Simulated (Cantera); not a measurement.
A perfectly stirred reactor is fed with 3.07 % C2H6, 20.3 % O2, 76.2 % N2, 0.430 % H2, equivalence ratio 0.54, at 1000000 Pa; it is adiabatic with a 498 K inlet, and is followed from long to short residence time, starting on the burning branch (τ in s: 0.11, 0.035, 0.011, 0.0035, 0.0011, 0.00035, 0.00011, 3.5e-05, 1.1e-05).

Computed with Cantera and GRI-Mech 3.0 (53 species, 325 reactions).

Task: Predict: blow-out, bracketed by the residence times tried; x(C2H6) at τ = 0.110 s; x(O2) at τ = 0.110 s; x(H) at τ = 0.110 s; x(O) at τ = 0.110 s; x(CH2) at τ = 0.110 s; x(C2H6) at τ = 1.10 ms; x(O2) at τ = 1.10 ms; x(H) at τ = 1.10 ms; x(O) at τ = 1.10 ms; x(CH2) at τ = 1.10 ms.

Result: 
- blow-out, bracketed by the residence times tried = burning at 0.350 ms, out at 0.110 ms
- x(C2H6) at τ = 0.110 s = 5.61e-7
- x(O2) at τ = 0.110 s = 0.0919
- x(H) at τ = 0.110 s = 3.82e-7
- x(O) at τ = 0.110 s = 1.22e-5
- x(CH2) at τ = 0.110 s = 1.13e-9
- x(C2H6) at τ = 1.10 ms = 1.83e-5
- x(O2) at τ = 1.10 ms = 0.0930
- x(H) at τ = 1.10 ms = 1.90e-5
- x(O) at τ = 1.10 ms = 0.000138
- x(CH2) at τ = 1.10 ms = 8.85e-8
